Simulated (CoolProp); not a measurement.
CHF3 (R23) at 428.06 K and 6.54 MPa is throttled through a valve to 0.241 MPa with no heat exchange. Each further row changes one setting.

Model: reference Helmholtz-energy equation of state, Penoncello 2003, in CoolProp.

```
case                        temperature change (K)  final density (kg/m³)
--------------------------  ----------------------  ---------------------
as stated                                    -31.1                   5.15
outlet pressure 0.0723 MPa                     ___                    ___
outlet pressure 0.313 MPa                      ___                   6.69
```

Q: Some entries are withheld; supply them.

A: 
- outlet pressure 0.0723 MPa, temperature change (K): -32.1
- outlet pressure 0.0723 MPa, final density (kg/m³): 1.54
- outlet pressure 0.313 MPa, temperature change (K): -30.7
